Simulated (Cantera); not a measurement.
Input: 1 mol C₂F₆, 0.16 mol CH₄, equilibrated at 10000 Pa.

Equilibrium computed with Cantera from the NASA thermochemical tables; the gas is ideal and each condensed phase is pure. Candidate condensed phases: C, C₆H₆, C₇H₈, C₈H₁₈; 95 gas species. The feed counts by its element totals alone. Gases not in the tables: C₂F₆ and larger saturated fluorocarbons. Kinetics and transport are ignored. All values below are at 3050 K.

Base state: F 0.611, CF₂ 0.177, HF 0.125, CF 0.0783, C₃ 0.00527, CF₃ 0.00127, C 0.000809, C₂ 0.000540 (mole fractions); condensed: C(graphite).

Q: What changes in the equilibrium state with this change: pressure from 10000 Pa to 133 Pa?

A: 
| species | before | after |
|---|---|---|
| F | 0.611 | 0.740 |
| HF | 0.125 | 0.0754 |
| C₃ | 0.00527 | 0.0662 |
| CF₂ | 0.177 | 0.00191 |
| C | 0.000809 | 0.0335 |
| H | 0.000466 | 0.0174 |
| C₂ | 0.000540 | 0.0123 |
| CF | 0.0783 | 0.0523 |
| CF₄ | 0.000330 | <1e-9 |
| CF₃ | 0.00127 | 2.22e-7 |
| C₂F₂ | 0.000114 | 6.80e-7 |
| H₂ | 6.43e-7 | 1.20e-5 |
| C(graphite), mol | 0.751 | 0 |

Q: What changes in the equilibrium state with this change: CH₄ from 0.16 to 1.6 mol?

A: 
```
species             before     after
----------------  --------  --------
HF                   0.125     0.877
H                 0.000466    0.0665
F                    0.611    0.0301
CF₂                  0.177  0.000430
H₂                 6.43e-7    0.0131
CF                  0.0783   0.00386
CF₄               0.000330   1.95e-9
C₄H₂               1.38e-9   2.82e-5
C₂H₂ (acetylene)   4.62e-8  0.000942
CF₃                0.00127   1.52e-7
C(graphite), mol     0.751      3.43
```
